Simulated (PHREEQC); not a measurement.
A made-up water analysis in mg/L, 25 °C, pH 7.32, pe 10.3: Na 1.47; K 518; Ca 187; Mg 27.9; Cl 366; S(6) as SO4 295; Alkalinity as HCO3 546; B 4.71; O(0) (dissolved oxygen) 0.48; Ba 2.75; Br 42.5; Pb 90.8; Li 1.83.

Valence states are taken as typed.

The numbers come from PHREEQC with the ion-association model, phreeqc.dat.

Question: The ionic strength comes out as 0.0309 mol/kgw. What activity coefficients do SO4-2, PbCl+, Br-, LiSO4-, PbOH+ get?

Answer: SO4-2 0.52, PbCl+ 0.85, Br- 0.84, LiSO4- 0.85, PbOH+ 0.85.

This is a speciation only: nothing precipitates in the calculation. The solution is supersaturated, for example in Cerussite, Barite, so a real one may precipitate; this is no full list.
